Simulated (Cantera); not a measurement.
An adiabatic, constant-pressure homogeneous reactor starts with C₂H₄ : O₂ : N₂ = 1 : 1.4 : 15.9 (molar parts), equivalence ratio 2.1, at 1250 K and 0.622 atm.

Model: GRI-Mech 3.0 (53 species, 325 reactions), integrated in Cantera. GRI-Mech 3.0 was tuned for natural gas; its chemistry of ethylene as a main component is partial and can be far from experiment.

x: mole fraction; the columns are a selection and need not sum to one.

```
t (s)     T (K)   x C₂H₄      x O₂   x C₂H     x H₂    x H₂O₂    x C₂H₂   x CH₂CO
--------  -----  -------  --------  ------  -------  --------  --------  --------
1.00e-5    1250   0.0546    0.0765  <1e-12  2.35e-8    <1e-12   2.35e-8  1.16e-11
2.86e-5    1250   0.0546    0.0765  <1e-12  6.74e-8    <1e-12   6.73e-8  1.24e-10
8.18e-5    1250   0.0546    0.0765  <1e-12  1.95e-7    <1e-12   1.93e-7   3.34e-9
0.000234   1250   0.0546    0.0765  <1e-12  5.33e-6   9.39e-9   1.09e-6   5.89e-6
0.000669   1916  1.78e-5  0.000174       ?   0.0455  8.00e-10   0.00753   2.13e-5
0.00191    1926  5.50e-6   9.05e-7       ?   0.0496  1.49e-11   0.00698   1.02e-5
0.00548    1927  5.32e-6   1.47e-8       ?   0.0520  8.14e-12   0.00644   8.05e-6
0.0157     1926  4.75e-6   1.20e-8       ?   0.0550  6.53e-12   0.00532   6.15e-6
0.0448     1922  2.89e-6   9.53e-9       ?   0.0600  4.73e-12   0.00334   3.45e-6
0.128      1916  8.21e-7   7.12e-9       ?   0.0661  3.13e-12   0.00105   9.73e-7
0.367      1912  2.22e-8   5.95e-9       ?   0.0694  2.47e-12   3.97e-5   3.99e-8
1.05       1912   <1e-12   6.49e-9  <1e-12   0.0696  2.69e-12  8.27e-10  1.03e-12
3.00       1912   <1e-12   6.52e-9  <1e-12   0.0696  2.70e-12    <1e-12    <1e-12
```

Problem. Complete the blanks.

Solution. 
- 0.000669, x C₂H: 2.75e-6
- 0.00191, x C₂H: 6.72e-7
- 0.00548, x C₂H: 5.16e-7
- 0.0157, x C₂H: 3.99e-7
- 0.0448, x C₂H: 2.25e-7
- 0.128, x C₂H: 6.19e-8
- 0.367, x C₂H: 2.16e-9
